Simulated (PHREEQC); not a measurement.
Part of a PHREEQC output (ion-association model, phreeqc.dat) (species under 1e-09 mol/kgw left out):

```
Initial solution 1.

-----------------------------Solution composition------------------------------

	Elements           Molality       Moles

	B                 2.500e-03   2.500e-03
	Cl                1.100e-04   1.100e-04
	Cu(2)             5.500e-05   5.500e-05
	S(6)              8.000e-04   8.000e-04

----------------------------Description of solution----------------------------

                                       pH  =   2.832      Charge balance
                                       pe  =   4.000
    Specific Conductance (µS/cm,  25°C)  = 650
                        Density (g/cm³)  =   1.01886
                               Volume (L)  =   0.98172
                        Activity of water  =   1.000
                 Ionic strength (mol/kgw)  =   2.446e-03
                       Mass of water (kg)  =   1.000e+00
                 Total alkalinity (eq/kg)  =  -1.600e-03
                       Temperature (°C)  =  25.00
                           Pressure (atm)  = 500.00
                  Electrical balance (eq)  =   4.337e-19
 Percent error, 100*(Cat-|An|)/(Cat+|An|)  =   0.00
                               Iterations  =  10
                                  Total H  = 1.110215e+02
                                  Total O  = 5.551692e+01

----------------------------Distribution of species----------------------------

                                               Log       Log       Log    mole V
   Species          Molality    Activity  Molality  Activity     Gamma  cm³/mol

   H+              1.547e-03   1.472e-03    -2.810    -2.832    -0.022      0.00
   H2O             5.551e+01   9.999e-01     1.744    -0.000     0.000     17.68
B             2.500e-03
   H3BO3           2.500e-03   2.501e-03    -2.602    -2.602     0.000     38.03
   H2BO3-          2.239e-09   2.123e-09    -8.650    -8.673    -0.023     (0)
Cl            1.100e-04
   Cl-             1.100e-04   1.043e-04    -3.959    -3.982    -0.023     18.38
   CuCl+           1.130e-08   1.072e-08    -7.947    -7.970    -0.023      0.64
Cu(2)         5.500e-05
   Cu+2            5.174e-05   4.208e-05    -4.286    -4.376    -0.090    -22.49
   CuSO4           3.246e-06   3.248e-06    -5.489    -5.488     0.000     13.09
   CuCl+           1.130e-08   1.072e-08    -7.947    -7.970    -0.023      0.64
S(6)          8.000e-04
   SO4-2           7.439e-04   6.029e-04    -3.128    -3.220    -0.091     12.70
   HSO4-           5.283e-05   5.009e-05    -4.277    -4.300    -0.023     39.37
   CuSO4           3.246e-06   3.248e-06    -5.489    -5.488     0.000     13.09

------------------------------Saturation indices-------------------------------

  Phase               SI** log IAP   log K(298 K, 500 atm)

  H2(g)           -13.71    -17.07   -3.35  H2
  H2O(g)           -1.35     -0.00    1.35  H2O
  O2(g)           -55.55    -58.70   -3.16  O2

**For a gas, SI = log10(fugacity). Fugacity = pressure * phi / 1 atm.
  For ideal gases, phi = 1.
```

Task: What share of the S does its main species hold, and what mean charge does dissolved S carry?

Result: SO4-2 holds 93 % of the S; over all its species the charge per S is -1.93.

This is a speciation only: nothing precipitates in the calculation. Complexes and solids missing from the database can't appear. Under pressure, the constants of complexes without a molar volume in the database are unreliable. Rows of some solids may be left out of the saturation table. The pe isn't typed and stays at its default of 4, so the indices of metals, sulfur and redox gases mean little. Solids without a molar volume get a wrong pressure term in the table.
